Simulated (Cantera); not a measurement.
A Cantera script and its output.

```python
import numpy as np
import cantera as ct

gas = ct.Solution("gri30.yaml")
gas.TPX = 548, 880000, {'C2H4': 1, 'O2': 4.62, 'N2': 17.4}
inlet = ct.Reservoir(gas, clone=True)
gas.equilibrate("HP")  # start burning
reactor = ct.IdealGasConstPressureReactor(gas, energy="on", clone=False)
exhaust = ct.Reservoir(gas, clone=True)
tau = [0.092, 0.038, 0.015, 0.0062, 0.0025, 0.001, 0.00042, 0.00017, 7e-05][0]
for a, b in ((inlet, reactor), (reactor, exhaust)):
    ct.MassFlowController(a, b, mdot=lambda t: reactor.mass / tau)
net = ct.ReactorNet([reactor])
show = ['C2H4', 'O2', 'H2O', 'HO2', 'O', 'NO2', 'CH2']

rows = []
print(f"{'tau/s':>10s}{'T/K':>9s}" + "".join(f"{s:>11s}" for s in show))
for tau in [0.092, 0.038, 0.015, 0.0062, 0.0025, 0.001, 0.00042, 0.00017, 7e-05]:
    net.initial_time = 0.0
    net.advance(30 * tau)
    before = gas.X
    net.advance(40 * tau)
    drift = np.max(np.abs(gas.X - before) / (gas.X + 1e-9))
    rows.append([gas.T, *gas[show].X, drift])
    print(f"{tau:10.3e}{gas.T:9.1f}" + "".join(f"{x:11.3e}" for x in gas[show].X))
```

Output:

```
     tau/s      T/K       C2H4         O2        H2O        HO2          O        NO2        CH2
 9.200e-02   2095.4  6.125e-07  6.960e-02  8.608e-02  2.930e-06  1.270e-04  2.862e-06  3.497e-09
 3.800e-02   2095.8  1.421e-06  6.988e-02  8.604e-02  3.045e-06  1.367e-04  1.572e-06  8.413e-09
 1.500e-02   2094.6  3.312e-06  7.007e-02  8.595e-02  3.301e-06  1.589e-04  8.738e-07  2.097e-08
 6.200e-03   2091.2  6.941e-06  7.023e-02  8.579e-02  3.858e-06  2.049e-04  5.756e-07  4.913e-08
 2.500e-03   2084.3  1.374e-05  7.046e-02  8.549e-02  5.127e-06  3.012e-04  4.454e-07  1.148e-07
 1.000e-03   2071.7  2.570e-05  7.088e-02  8.500e-02  7.805e-06  4.840e-04  3.735e-07  2.616e-07
 4.200e-04   2051.6  4.518e-05  7.162e-02  8.430e-02  1.272e-05  7.775e-04  3.005e-07  5.547e-07
 1.700e-04   2017.5  8.172e-05  7.306e-02  8.326e-02  2.239e-05  1.248e-03  2.127e-07  1.186e-06
 7.000e-05   1963.9  1.535e-04  7.568e-02  8.186e-02  4.060e-05  1.858e-03  1.376e-07  2.460e-06
```

Computed with Cantera and GRI-Mech 3.0 (53 species, 325 reactions). GRI-Mech 3.0 was tuned for natural gas; its chemistry of ethylene as a main component is partial and can be far from experiment.
